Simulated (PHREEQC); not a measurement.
Part of a PHREEQC output (ion-association model, wateq4f.dat) (species under 1e-09 mol/kgw left out):

```
Initial solution 1.

-----------------------------Solution composition------------------------------

	Elements           Molality       Moles

	Cu(2)             6.300e-03   6.300e-03
	N(5)              1.260e-02   1.260e-02
	Na                2.800e-02   2.800e-02
	S(6)              1.400e-02   1.400e-02

----------------------------Description of solution----------------------------

                                       pH  =   5.119      Charge balance
                                       pe  =   4.000
                        Activity of water  =   0.999
                 Ionic strength (mol/kgw)  =   5.128e-02
                       Mass of water (kg)  =   1.000e+00
                 Total alkalinity (eq/kg)  =   6.850e-12
                       Temperature (°C)  =  20.00
                  Electrical balance (eq)  =   9.624e-12
 Percent error, 100*(Cat-|An|)/(Cat+|An|)  =   0.00
                               Iterations  =   9
                                  Total H  = 1.110125e+02
                                  Total O  = 5.560003e+01

----------------------------Distribution of species----------------------------

                                               Log       Log       Log    mole V
   Species          Molality    Activity  Molality  Activity     Gamma  cm³/mol

   H+              8.895e-06   7.595e-06    -5.051    -5.119    -0.069      0.00
   OH-             1.101e-09   8.931e-10    -8.958    -9.049    -0.091     (0)
   H2O             5.551e+01   9.990e-01     1.744    -0.000     0.000     18.05
Cu(2)         6.300e-03
   Cu+2            4.228e-03   2.038e-03    -2.374    -2.691    -0.317     (0)
   CuSO4           2.060e-03   2.084e-03    -2.686    -2.681     0.005     (0)
   Cu2(OH)2+2      4.175e-06   1.898e-06    -5.379    -5.722    -0.342     (0)
   CuOH+           3.285e-06   2.680e-06    -5.483    -5.572    -0.088     (0)
   Cu(OH)2         7.280e-07   7.367e-07    -6.138    -6.133     0.005     (0)
N(5)          1.260e-02
   NO3-            1.260e-02   1.016e-02    -1.900    -1.993    -0.094     (0)
Na            2.800e-02
   Na+             2.732e-02   2.249e-02    -1.564    -1.648    -0.084     (0)
   NaSO4-          6.836e-04   5.663e-04    -3.165    -3.247    -0.082     (0)
S(6)          1.400e-02
   SO4-2           1.125e-02   5.189e-03    -1.949    -2.285    -0.336     (0)
   CuSO4           2.060e-03   2.084e-03    -2.686    -2.681     0.005     (0)
   NaSO4-          6.836e-04   5.663e-04    -3.165    -3.247    -0.082     (0)
   HSO4-           4.196e-06   3.443e-06    -5.377    -5.463    -0.086     (0)

------------------------------Saturation indices-------------------------------

  Phase               SI** log IAP   log K(293 K,   1 atm)

  Antlerite         1.83     10.12    8.29  Cu3(OH)4SO4
  Brochantite       2.33     17.67   15.34  Cu4(OH)6SO4
  Chalcanthite     -2.32     -4.98   -2.66  CuSO4:5H2O
  Cu(OH)2          -1.28      7.55    8.83  Cu(OH)2
  Cu2(OH)3NO3      -1.47      7.98    9.46  Cu2(OH)3NO3
  CuOCuSO4         -9.40      2.57   11.97  CuO:CuSO4
  CuSO4            -8.21     -4.98    3.24  CuSO4
  H2(g)           -18.24    -21.37   -3.13  H2
  H2O(g)           -1.64     -0.00    1.64  H2O
  Langite           0.38     17.67   17.29  Cu4(OH)6SO4:H2O
  Mirabilite       -4.23     -5.59   -1.35  Na2SO4:10H2O
  O2(g)           -48.43    -51.29   -2.85  O2
  Tenorite         -0.26      7.55    7.81  CuO
  Thenardite       -5.41     -5.58   -0.17  Na2SO4

**For a gas, SI = log10(fugacity). Fugacity = pressure * phi / 1 atm.
  For ideal gases, phi = 1.
```

**Question.** What share of the Na does its main species hold, and what mean charge does dissolved Na carry?

**Answer.** Na+ holds 98 % of the Na; over all its species the charge per Na is 0.95.

This is a speciation only: nothing precipitates in the calculation. Saturation is exceeded, for instance for Antlerite, Brochantite; the values hold only as long as no solid forms. Rows of some solids may be left out of the saturation table. The pe isn't typed and stays at its default of 4, so the indices of metals, sulfur and redox gases mean little.
